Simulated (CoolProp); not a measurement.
R1234yf at 293.15 K and 0.212 MPa is throttled through a valve to 0.0101 MPa with no heat exchange. Each further row changes one setting.

Values from CoolProp's reference Helmholtz-energy equation of state, Lemmon 2022.

```
case                         temperature change (K)  final density (kg/m³)
---------------------------  ----------------------  ---------------------
as stated                                      -4.0                    [?]
outlet pressure 0.00303 MPa                     [?]                  0.144
outlet pressure 0.0131 MPa                     -4.0                    [?]
```

Question: What belongs in the gaps?

Answer: 
- as stated, final density (kg/m³): 0.480
- outlet pressure 0.00303 MPa, temperature change (K): -4.2
- outlet pressure 0.0131 MPa, final density (kg/m³): 0.623
